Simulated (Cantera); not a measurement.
Oxide etching and cleaning by halides: CuO + F₂ + O₂

A closed system holds: 1 mol CuO, a varied amount of F₂, 0.19 mol O₂, equilibrated at 1100 Pa.

Method: chemical equilibrium by Gibbs-energy minimisation in Cantera with the NASA 1993 tables (ideal gas, pure condensed phases). Candidate condensed phases: Cu, CuF₂, CuO, Cu₂O; 13 gas species. Mutual solubility and eutectic melting of coexisting phases are not modelled. Kinetics and transport are ignored.

Q: Map the stable condensed phases over T = 848, 898, 948, 998, 1048, 1098, 1148, 1198, 1248, 1298, 1348, 1398, 1448 K and n(F₂) in mol = 0.66, 1.8, 3, 4.2, 5.4, 6.6, 7.8, 9, 10, 11, 13.

A: 
```
T in K \ n(F₂) in mol
         0.66  1.8    3  4.2  5.4  6.6  7.8    9   10   11   13
   1448     A    A    A    A    A    A    A    A    A    A    A
   1398     B    A    A    A    A    A    A    A    A    A    A
   1348     B    A    A    A    A    A    A    A    A    A    A
   1298     B    A    A    A    A    A    A    A    A    A    A
   1248     C    D    A    A    A    A    A    A    A    A    A
   1198     C    D    D    D    A    A    A    A    A    A    A
   1148     E    D    D    D    D    D    D    D    D    D    A
   1098     E    D    D    D    D    D    D    D    D    D    D
   1048     E    D    D    D    D    D    D    D    D    D    D
    998     E    D    D    D    D    D    D    D    D    D    D
    948     E    D    D    D    D    D    D    D    D    D    D
    898     E    D    D    D    D    D    D    D    D    D    D
    848     E    D    D    D    D    D    D    D    D    D    D
```
A: gas only; B: Cu₂O; C: CuF₂ + Cu₂O; D: CuF₂; E: CuF₂ + CuO.
